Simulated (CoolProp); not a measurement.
The fluid at 298.15 K and 3.31 MPa (liquid) is heated at constant pressure to 473 K. The same conditions are run with several fluids, on thermodynamics alone (safety and materials aside).

Computed with CoolProp (reference Helmholtz-energy equation of state of each fluid (R22: Kamei 1995; sulfur dioxide: Gao 2016; c-C4F8 (RC318): Platzer 1990; acetone: Lemmon 2006)). The equations of Platzer and Polt are older, rougher fits.

**Question.** Rank R22, sulfur dioxide, c-C4F8 (RC318), acetone by heat (kJ/kg), highest first.

**Answer.** sulfur dioxide (458), acetone (434), R22 (313), c-C4F8 (RC318) (249)

```tsv
fluid	final phase	final density (kg/m³)
R22	gas	80.7
sulfur dioxide	gas	60.7
c-C4F8 (RC318)	supercritical	211
acetone	liquid	523
```
